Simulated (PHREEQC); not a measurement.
HCl is added in steps, without added water, to 1 kg of water holding 1.7 mmol/kgw CuCl2, 0.058 mmol/kgw H2SO4 and 13 mmol/kgw Na2SO4, at 25 °C. Oxygen is held at 0.21 atm. No CO2 enters from the air. Solids allowed: Tenorite, Brochantite, Antlerite, Atacamite, Halite, Mirabilite, Chalcanthite. Others were left out.

Base run: PHREEQC, ion-association model, wateq4f.dat. Each further column changes one thing. The table gives pH.

```csv
HCl added (mol),base,0.00045 mol/kgw TMAH added,Na2SO4 from 0.013 to 0.065 mol/kgw,diluted 2-fold with water,no solid may form
0,4.20,(withheld),4.47,4.42,4.20
0.001594,3.02,3.16,3.30,2.96,3.02
0.002656,2.81,2.89,3.09,2.74,2.81
0.00425,2.60,2.65,2.88,2.53,2.60
0.005844,2.46,2.50,2.74,2.39,2.46
0.006906,2.39,2.42,2.67,(withheld),2.39
0.0085,2.29,(withheld),2.58,2.22,2.29
0.01009,2.21,2.23,2.50,(withheld),2.21
0.01116,2.17,2.19,2.45,2.10,2.17
0.01275,2.10,2.12,2.39,2.03,2.10
0.01434,2.05,(withheld),2.34,1.98,2.05
0.01541,2.01,2.03,2.30,1.95,2.01
0.017,1.97,1.98,2.26,1.90,1.97
```

### Question
What belongs in the gaps?

### Answer

- 0, 0.00045 mol/kgw TMAH added: 5.14
- 0.006906, diluted 2-fold with water: 2.31
- 0.0085, 0.00045 mol/kgw TMAH added: 2.32
- 0.01009, diluted 2-fold with water: 2.14
- 0.01434, 0.00045 mol/kgw TMAH added: 2.06

 (CH3)4N+ isn't in the database: it is added as a free cation with an ion size of 4 Å.
